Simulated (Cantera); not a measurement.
Cantera run:

```python
import numpy as np
import cantera as ct

gas_names = """
    CS2 SO3 CO COS O3 CO2
""".split()
cond_names = """
    S(cr1) S(cr2) S(L)
""".split()


def load(file, names, dense=False):
    # The tables refer to 1 bar. Condensed volumes are neglected.
    table = {s.name: s for s in ct.Species.list_from_file(file)}
    out = []
    for n in names:
        d = dict(table[n].input_data)
        d["thermo"] = dict(d["thermo"], **{"reference-pressure": 1e5})
        if dense:
            d["equation-of-state"] = {"model": "constant-volume", "density": "1e6 g/cm^3"}
        out.append(ct.Species.from_dict(d))
    return out


species = {s.name: s for s in load("nasa_gas.yaml", gas_names) + load("nasa_condensed.yaml", cond_names)}
# Each term lists the table entries of one substance; the one whose range holds T is used.
reactions = {
    '3 CS2(g) + SO3(g) = 7 S + 3 CO(g)':
        [(-3, ['CS2']), (-1, ['SO3']), (7, ['S(cr1)', 'S(cr2)', 'S(L)']), (3, ['CO'])],
    '3 COS(g) + 3 S = 3 CS2(g) + O3(g)':
        [(-3, ['COS']), (-3, ['S(cr1)', 'S(cr2)', 'S(L)']), (3, ['CS2']), (1, ['O3'])],
    '3 CO2(g) + 6 S = 2 O3(g) + 3 CS2(g)':
        [(-3, ['CO2']), (-6, ['S(cr1)', 'S(cr2)', 'S(L)']), (2, ['O3']), (3, ['CS2'])],
}


def pick(names, T):
    return next(species[n] for n in names if species[n].thermo.min_temp <= T <= species[n].thermo.max_temp)


results = []
for label, terms in reactions.items():
    print(label)
    print("     T/K   dH/kJ  dS/(J/K)   dG/kJ   log10 K")
    for T in [400, 450, 500, 550, 600, 650, 700, 750, 800]:
        used = [(nu, pick(names, T)) for nu, names in terms]
        dH = sum(nu * s.thermo.h(T) for nu, s in used) / 1e6
        dS = sum(nu * s.thermo.s(T) for nu, s in used) / 1e3
        dG = dH - T * dS / 1e3
        logK = -dG * 1e6 / (ct.gas_constant * T * np.log(10))
        results.append((label, T, dH, dS, dG, logK, [s.name for _, s in used]))
        print(f"{T:8g} {dH:8.1f} {dS:8.1f} {dG:8.1f} {logK:8.2f}")
```

Result:

```
3 CS2(g) + SO3(g) = 7 S + 3 CO(g)
     T/K   dH/kJ  dS/(J/K)   dG/kJ   log10 K
     400   -265.3    -96.0   -226.9    29.63
     450   -258.2    -79.5   -222.5    25.82
     500   -250.4    -63.0   -218.9    22.87
     550   -243.1    -49.0   -216.1    20.53
     600   -237.0    -38.4   -214.0    18.63
     650   -232.1    -30.6   -212.2    17.06
     700   -228.3    -24.9   -210.9    15.73
     750   -225.0    -20.4   -209.7    14.61
     800   -221.8    -16.2   -208.8    13.63
3 COS(g) + 3 S = 3 CS2(g) + O3(g)
     T/K   dH/kJ  dS/(J/K)   dG/kJ   log10 K
     400    899.3    139.4    843.6  -110.16
     450    896.5    132.8    836.7   -97.13
     500    893.3    126.0    830.3   -86.74
     550    890.2    120.2    824.1   -78.27
     600    887.7    115.7    818.2   -71.23
     650    885.6    112.4    812.5   -65.30
     700    883.9    109.9    807.0   -60.22
     750    882.5    107.9    801.5   -55.82
     800    881.0    106.0    796.2   -51.99
3 CO2(g) + 6 S = 2 O3(g) + 3 CS2(g)
     T/K   dH/kJ  dS/(J/K)   dG/kJ   log10 K
     400   1798.1    313.4   1672.7  -218.43
     450   1792.5    300.4   1657.4  -192.38
     500   1786.2    287.1   1642.7  -171.61
     550   1780.2    275.6   1628.6  -154.67
     600   1775.1    266.8   1615.1  -140.60
     650   1771.1    260.3   1601.9  -128.73
     700   1767.8    255.4   1589.0  -118.57
     750   1765.0    251.5   1576.4  -109.78
     800   1762.1    247.8   1563.9  -102.11
```

Source: NASA polynomial tables (part measured, part estimated), evaluated in Cantera. Condensed species are held in their standard states even where they would react or evaporate.
